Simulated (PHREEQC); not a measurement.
**Copper plating or etch bath: speciation**

Solution (83 °C): 0.036 mol Cu(NO3)2, 0.0045 mol HNO3 and 3.4e-05 mol H3BO3 per kg of water. Closed to the air; pH follows from the charge balance.

Model: ion-association model, wateq4f.dat, run in PHREEQC.

Q: Give the saturation index SI = log(IAP/K) of Tenorite (CuO), Cu2(OH)3NO3 (Cu2(OH)3NO3), Cu(OH)2 (Cu(OH)2), before anything precipitates. Which could form?

A: Tenorite -2.82; Cu2(OH)3NO3 -4.91; Cu(OH)2 -3.84. All of them are undersaturated. (pH 2.44.)

Constants without temperature data keep their 25 °C values here.

A positive SI says that a solid can form, not how fast.
